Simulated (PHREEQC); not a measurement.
PHREEQC input (ion-association model, wateq4f.dat):

```
SOLUTION 1
  temp 25
  units mol/kgw
  pH 7 charge
  Al 0.0043
  Na 0.0963
  C(4) 0.046
END
```

Output (species under 1e-10 mol/kgw left out):

```
Initial solution 1.

-----------------------------Solution composition------------------------------

	Elements           Molality       Moles

	Al                4.300e-03   4.300e-03
	C(4)              4.600e-02   4.600e-02
	Na                9.630e-02   9.630e-02

----------------------------Description of solution----------------------------

                                       pH  =  11.176      Charge balance
                                       pe  =   4.000
                        Activity of water  =   0.998
                 Ionic strength (mol/kgw)  =   1.087e-01
                       Mass of water (kg)  =   1.000e+00
                 Total alkalinity (eq/kg)  =   1.092e-01
                       Total CO2 (mol/kg)  =   4.600e-02
                       Temperature (°C)  =  25.00
                  Electrical balance (eq)  =   7.110e-14
 Percent error, 100*(Cat-|An|)/(Cat+|An|)  =   0.00
                               Iterations  =  11
                                  Total H  = 1.110336e+02
                                  Total O  = 5.566340e+01

----------------------------Distribution of species----------------------------

                                               Log       Log       Log    mole V
   Species          Molality    Activity  Molality  Activity     Gamma  cm³/mol

   OH-             1.982e-03   1.497e-03    -2.703    -2.825    -0.122     (0)
   H2O             5.551e+01   9.977e-01     1.744    -0.001     0.000     18.07
Al            4.300e-03
   Al(OH)4-        4.300e-03   3.315e-03    -2.367    -2.480    -0.113     (0)
   Al(OH)3         1.147e-08   1.176e-08    -7.940    -7.929     0.011     (0)
C(4)          4.600e-02
   CO3-2           2.822e-02   1.062e-02    -1.549    -1.974    -0.424     (0)
   NaCO3-          1.580e-02   1.237e-02    -1.801    -1.907    -0.106     (0)
   HCO3-           1.930e-03   1.512e-03    -2.714    -2.821    -0.106     (0)
   NaHCO3          5.187e-05   5.318e-05    -4.285    -4.274     0.011     (0)
   CO2             2.217e-08   2.273e-08    -7.654    -7.643     0.011     (0)
Na            9.630e-02
   Na+             8.045e-02   6.257e-02    -1.094    -1.204    -0.109     (0)
   NaCO3-          1.580e-02   1.237e-02    -1.801    -1.907    -0.106     (0)
   NaHCO3          5.187e-05   5.318e-05    -4.285    -4.274     0.011     (0)

------------------------------Saturation indices-------------------------------

  Phase               SI** log IAP   log K(298 K,   1 atm)

  Al(OH)3(a)       -1.79      9.01   10.80  Al(OH)3
  Boehmite          0.43      9.01    8.58  AlOOH
  CO2(g)           -6.18     -7.64   -1.47  CO2
  Diaspore          2.13      9.01    6.88  AlOOH
  Gibbsite          0.90      9.01    8.11  Al(OH)3
  H2(g)           -30.35    -33.50   -3.15  H2
  H2O(g)           -1.51     -0.00    1.51  H2O
  Nahcolite        -3.48     -4.02   -0.55  NaHCO3
  Natron           -3.08     -4.39   -1.31  Na2CO3:10H2O
  O2(g)           -22.49    -25.38   -2.89  O2
  Thermonatrite    -4.51     -4.38    0.12  Na2CO3:H2O
  Trona            -7.61     -8.41   -0.80  NaHCO3:Na2CO3:2H2O

**For a gas, SI = log10(fugacity). Fugacity = pressure * phi / 1 atm.
  For ideal gases, phi = 1.
```

Precipitation was switched off in this run. Saturation is exceeded, for instance for Gibbsite (slow to form), Boehmite (slow to form); the values hold only as long as no solid forms. Complexes and solids missing from the database can't appear. Rows of some solids may be left out of the saturation table. The pe isn't typed and stays at its default of 4, so the indices of metals, sulfur and redox gases mean little.
